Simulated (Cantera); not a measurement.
What does this Cantera script print?

```python
import numpy as np
import cantera as ct

gas_names = """
    C CCL CCL2 CCL3 CCL4 C2 C2CL2 C2CL4 C2CL6 C3 C4 C5 CL CL2
""".split()
cond_names = """
    C(gr)
""".split()


# ... load() reads the species with a 1 bar reference pressure and builds the phases ...
atoms = {
    'CCl4': {'C': 1, 'CL': 4},
}
top_T = {'C(gr)': 4500}  # K; cautious upper limits of use, not melting points


# ... equilibrate(T, P, feed) seeds the gas with the atoms and calls Mixture.equilibrate('TP', solver="vcs", rtol=1e-11, max_steps=5000) ...
results = []
feed = {'CCl4': 1}  # mol
P = 5.4  # Pa
for T in [850, 1050, 1250, 1450, 1650, 1850, 2050, 2250, 2450, 2650, 2850, 3050]:
    mix = equilibrate(T, P, feed)
    results.append((T, P, feed, dict(zip(mix.species_names, mix.species_moles))))

top = {s: max(r[3][s] / sum(r[3][g] for g in gas_names) for r in results) for s in gas_names}
cols = sorted((s for s in top if top[s] > 0.001), key=lambda s: -top[s])[:6]
seen = [c for c in cond_names if any(r[3].get(c, 0) > 1e-12 for r in results)]
print("log10 of partial pressures in bar; condensed amounts in mol")
print(f"{'T/K':>10s}" + "".join(f"{s[:9]:>10s}" for s in cols + seen))
for T, P, feed, n in results:
    ng = sum(n[g] for g in gas_names)
    print(f"{T:10.4g}" + "".join(f"{np.log10(max(n[s] / ng * P / 1e5, 1e-99)):10.3f}" for s in cols)
          + "".join(f"{n.get(c, 0):10.4g}" for c in seen))
```

It prints:

```
log10 of partial pressures in bar; condensed amounts in mol
       T/K        CL       CL2         C        C3        C2     C(gr)
       850    -6.689    -4.269   -35.917   -39.989   -41.012         1
      1050    -5.258    -4.314   -27.496   -30.178   -31.247         1
      1250    -4.462    -4.709   -21.770   -23.530   -24.618         1
      1450    -4.281    -5.792   -17.627   -18.734   -19.827         1
      1650    -4.269    -6.869   -14.491   -15.117   -16.207         1
      1850    -4.268    -7.734   -12.035   -12.296   -13.377         1
      2050    -4.268    -8.433   -10.060   -10.036   -11.105         1
      2250    -4.268    -9.011    -8.439    -8.187    -9.242    0.9982
      2450    -4.270    -9.500    -7.083    -6.649    -7.688    0.9403
      2650    -4.309    -9.990    -5.971    -5.460    -6.446         0
      2850    -4.325   -10.377    -5.419    -5.652    -6.187         0
      3050    -4.351   -10.737    -5.081    -6.246    -6.245         0
```

Equilibrium computed with Cantera from the NASA thermochemical tables; the gas is ideal and each condensed phase is pure.
